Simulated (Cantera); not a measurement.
Reactions in the system C-K-O

Source: NASA polynomial tables (part measured, part estimated), evaluated in Cantera. Values are per mole of reaction as written; species without (g) are pure solids or liquids, kept so even where they would boil at 1 bar.

2 O3(g) + 3 CO(g) + 6 K = 3 K2CO3

```json
[
 {"T (K)": "448", "ΔH° (kJ)": "-3414.7", "ΔS° (J/K)": "-1029.5", "ΔG° (kJ)": "-2953.5", "log10 K": "344.36"},
 {"T (K)": "548", "ΔH° (kJ)": "-3409.7", "ΔS° (J/K)": "-1019.5", "ΔG° (kJ)": "-2851.0", "log10 K": "271.75"},
 {"T (K)": "648", "ΔH° (kJ)": "-3401.8", "ΔS° (J/K)": "-1006.4", "ΔG° (kJ)": "-2749.7", "log10 K": "221.65"},
 {"T (K)": "748", "ΔH° (kJ)": "-3391.4", "ΔS° (J/K)": "-991.5", "ΔG° (kJ)": "-2649.8", "log10 K": "185.04"},
 {"T (K)": "848", "ΔH° (kJ)": "-3378.7", "ΔS° (J/K)": "-975.5", "ΔG° (kJ)": "-2551.5", "log10 K": "157.16"},
 {"T (K)": "948", "ΔH° (kJ)": "-3363.8", "ΔS° (J/K)": "-958.9", "ΔG° (kJ)": "-2454.7", "log10 K": "135.25"},
 {"T (K)": "1048", "ΔH° (kJ)": "-3346.7", "ΔS° (J/K)": "-941.8", "ΔG° (kJ)": "-2359.7", "log10 K": "117.61"}
]
```

K2CO3 = O3(g) + 2 K(g) + C

```csv
T (K),ΔH° (kJ),ΔS° (J/K),ΔG° (kJ),log10 K
448,1465.6,398.1,1287.3,-150.09
548,1462.0,390.8,1247.8,-118.94
648,1457.8,383.8,1209.1,-97.46
748,1453.0,376.9,1171.1,-81.78
848,1447.5,370.1,1133.7,-69.83
948,1441.3,363.2,1097.0,-60.45
1048,1434.4,356.2,1061.1,-52.89
```
